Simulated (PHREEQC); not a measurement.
Predominance of As at 25 °C: total As 3e-05 mol/kgw, in an inert sodium salt; pH is set by adding NaOH or an inert acid, and the ionic strength runs from 0.10 to 0.24 mol/kgw over the map. No CO2 enters from the air. The second axis is pe, inside the stability field of water, with full redox equilibrium. Only these solids could form: Arsenolite, As_native.  Each point names the form that holds most of the As.

Model: ion-association model, wateq4f.dat, run in PHREEQC.

Q: Which form predominates at each of these points? (1) pH 4, pe 8 (Eh 0.47 V); (2) pH 5, pe 13 (Eh 0.77 V); (3) pH 13, pe -2 (Eh -0.12 V); (4) pH 6, pe -2 (Eh -0.12 V).

A: (1) H2AsO4-; (2) H2AsO4-; (3) AsO4-3; (4) H3AsO3 (aq).

Phases and species missing from the database can't appear, and slow reactions may keep a real system off this map.
